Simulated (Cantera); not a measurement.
Source: NASA polynomial tables (part measured, part estimated), evaluated in Cantera. Values are per mole of reaction as written; species without (g) are pure solids or liquids, kept so even where they would boil at 1 bar.

Task: Between 2298 and 2498 K, where is each reaction favourable under standard conditions?
- NO2(g) + 4 Li(g) → 2 Li2O + N(g)

Result: 
- NO2(g) + 4 Li(g) → 2 Li2O + N(g): ΔG° is -235 kJ at 2298 K and -156 kJ at 2498 K; it stays negative (K > 1). ΔH° is -1139 kJ and ΔS° -394 J/K at 2498 K.
